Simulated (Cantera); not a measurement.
**Ignition delay**

Mixture: 7.75 % C₂H₄, 19.4 % O₂, 72.9 % N₂, equivalence ratio 1.2, at 15.0 bar, adiabatic and at constant pressure. Ignition delay is the time to a rise of 400 K.

Computed with Cantera and GRI-Mech 3.0 (53 species, 325 reactions). GRI-Mech 3.0 was tuned for natural gas; its chemistry of ethylene as a main component is partial and can be far from experiment. The pressure lies above the range GRI-Mech 3.0 was tuned for (to about 10 atm).

| T0 (K) | delay (ms) |
|---|---|
| 1273 | 0.191 |
| 1323 | 0.0679 |
| 1373 | 0.0265 |
| 1423 | 0.0115 |
| 1473 | 0.00604 |
| 1523 | 0.00376 |

The apparent activation energy between 1423 and 1523 K comes out as 200 kJ/mol.
